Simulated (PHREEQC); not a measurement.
PHREEQC input (ion-association model, wateq4f.dat):

```
SOLUTION 1
  temp 25
  units mol/kgw
  pH 7 charge
  N(5) 0.038
  Cu(2) 0.019
  B 0.00071
  F 0.00284
  Cl 0.087
  Na 0.087
END
```

Output (species under 1e-12 mol/kgw left out):

```
Initial solution 1.

-----------------------------Solution composition------------------------------

	Elements           Molality       Moles

	B                 7.100e-04   7.100e-04
	Cl                8.700e-02   8.700e-02
	Cu(2)             1.900e-02   1.900e-02
	F                 2.840e-03   2.840e-03
	N(5)              3.800e-02   3.800e-02
	Na                8.700e-02   8.700e-02

----------------------------Description of solution----------------------------

                                       pH  =   2.968      Charge balance
                                       pe  =   4.000
                        Activity of water  =   0.996
                 Ionic strength (mol/kgw)  =   1.421e-01
                       Mass of water (kg)  =   1.000e+00
                 Total alkalinity (eq/kg)  =  -2.840e-03
                       Temperature (°C)  =  25.00
                  Electrical balance (eq)  =   6.654e-15
 Percent error, 100*(Cat-|An|)/(Cat+|An|)  =   0.00
                               Iterations  =  12
                                  Total H  = 1.110168e+02
                                  Total O  = 5.562206e+01

----------------------------Distribution of species----------------------------

                                               Log       Log       Log    mole V
   Species          Molality    Activity  Molality  Activity     Gamma  cm³/mol

   H+              1.326e-03   1.076e-03    -2.877    -2.968    -0.091      0.00
   OH-             1.262e-11   9.268e-12   -10.899   -11.033    -0.134     (0)
   H2O             5.551e+01   9.960e-01     1.744    -0.002     0.000     18.07
B             7.100e-04
   H3BO3           5.901e-04   6.097e-04    -3.229    -3.215     0.014     (0)
   BF4-            7.422e-05   5.293e-05    -4.129    -4.276    -0.147     (0)
   BF2(OH)2-       2.369e-05   1.689e-05    -4.626    -4.772    -0.147     (0)
   BF3OH-          2.175e-05   1.551e-05    -4.662    -4.809    -0.147     (0)
   BF(OH)3-        2.639e-07   1.882e-07    -6.579    -6.725    -0.147     (0)
   H2BO3-          4.573e-10   3.261e-10    -9.340    -9.487    -0.147     (0)
Cl            8.700e-02
   Cl-             8.549e-02   6.309e-02    -1.068    -1.200    -0.132     (0)
   CuCl+           1.439e-03   1.070e-03    -2.842    -2.971    -0.129     (0)
   CuCl2           3.509e-05   3.626e-05    -4.455    -4.441     0.014     (0)
   CuCl3-          1.091e-08   8.116e-09    -7.962    -8.091    -0.129     (0)
   CuCl4-2         7.660e-12   2.566e-12   -11.116   -11.591    -0.475     (0)
Cu(2)         1.900e-02
   Cu+2            1.741e-02   6.303e-03    -1.759    -2.200    -0.441     (0)
   CuCl+           1.439e-03   1.070e-03    -2.842    -2.971    -0.129     (0)
   CuF+            1.167e-04   8.894e-05    -3.933    -4.051    -0.118     (0)
   CuCl2           3.509e-05   3.626e-05    -4.455    -4.441     0.014     (0)
   CuOH+           7.846e-08   5.836e-08    -7.105    -7.234    -0.129     (0)
   CuCl3-          1.091e-08   8.116e-09    -7.962    -8.091    -0.129     (0)
   Cu2(OH)2+2      4.413e-09   1.490e-09    -8.355    -8.827    -0.472     (0)
   Cu(OH)2         1.092e-10   1.129e-10    -9.962    -9.947     0.014     (0)
   CuCl4-2         7.660e-12   2.566e-12   -11.116   -11.591    -0.475     (0)
F             2.840e-03
   HF              1.211e-03   1.251e-03    -2.917    -2.903     0.014     (0)
   F-              1.056e-03   7.754e-04    -2.976    -3.110    -0.134     (0)
   CuF+            1.167e-04   8.894e-05    -3.933    -4.051    -0.118     (0)
   BF4-            7.422e-05   5.293e-05    -4.129    -4.276    -0.147     (0)
   NaF             2.863e-05   2.958e-05    -4.543    -4.529     0.014     (0)
   BF2(OH)2-       2.369e-05   1.689e-05    -4.626    -4.772    -0.147     (0)
   BF3OH-          2.175e-05   1.551e-05    -4.662    -4.809    -0.147     (0)
   HF2-            5.069e-06   3.723e-06    -5.295    -5.429    -0.134     (0)
   H2F2            3.948e-06   4.079e-06    -5.404    -5.389     0.014     (0)
   BF(OH)3-        2.639e-07   1.882e-07    -6.579    -6.725    -0.147     (0)
N(5)          3.800e-02
   NO3-            3.800e-02   2.752e-02    -1.420    -1.560    -0.140     (0)
Na            8.700e-02
   Na+             8.697e-02   6.629e-02    -1.061    -1.179    -0.118     (0)
   NaF             2.863e-05   2.958e-05    -4.543    -4.529     0.014     (0)

------------------------------Saturation indices-------------------------------

  Phase               SI** log IAP   log K(298 K,   1 atm)

  Atacamite        -4.04      3.30    7.34  Cu2(OH)3Cl
  Cu(OH)2          -4.91      3.73    8.64  Cu(OH)2
  Cu2(OH)3NO3      -6.30      2.94    9.24  Cu2(OH)3NO3
  CuF2             -7.80     -8.42   -0.62  CuF2
  CuF2:2H2O        -3.87     -8.42   -4.55  CuF2:2H2O
  H2(g)           -13.94    -17.09   -3.15  H2
  H2O(g)           -1.51     -0.00    1.51  H2O
  Halite           -3.96     -2.38    1.58  NaCl
  Melanothallite   -8.33     -4.60    3.73  CuCl2
  O2(g)           -55.32    -58.21   -2.89  O2
  Tenorite         -3.89      3.73    7.62  CuO

**For a gas, SI = log10(fugacity). Fugacity = pressure * phi / 1 atm.
  For ideal gases, phi = 1.
```

Precipitation was switched off in this run. Real BF4- forms and hydrolyses slowly; the run takes it at equilibrium. Rows of some solids may be left out of the saturation table. The pe isn't typed and stays at its default of 4, so the indices of metals, sulfur and redox gases mean little.
